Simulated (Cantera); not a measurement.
Cantera with NASA thermochemical tables; ideal gases at 1 bar, condensed phases pure. Values are per mole of reaction as written; species without (g) are pure solids or liquids, kept so even where they would boil at 1 bar.

4 CuO + N₂(g) = 2 NO₂(g) + 4 Cu

```
T (K)  ΔH° (kJ)  ΔS° (J/K)  ΔG° (kJ)  log10 K
-----  --------  ---------  --------  -------
300         ___        ___       ___      ___
425         ___        ___       ___      ___
525       685.2      232.5     563.1   -56.03
625       681.6      226.3     540.2   -45.15
725       678.1      221.1     517.8   -37.31
825       674.7      216.7     495.9   -31.40
925       671.3      212.8     474.5   -26.79
1025      668.0      209.4     453.4   -23.10
1125      664.7      206.4     432.6   -20.08
1225      661.7      203.7     412.1   -17.57
1325      658.9      201.5     391.8   -15.45
```

Q: Fill in the missing entries.

A: 
- 300, ΔH° (kJ): 692.6
- 300, ΔS° (J/K): 250.7
- 300, ΔG° (kJ): 617.4
- 300, log10 K: -107.49
- 425, ΔH° (kJ): 688.7
- 425, ΔS° (J/K): 239.9
- 425, ΔG° (kJ): 586.7
- 425, log10 K: -72.11
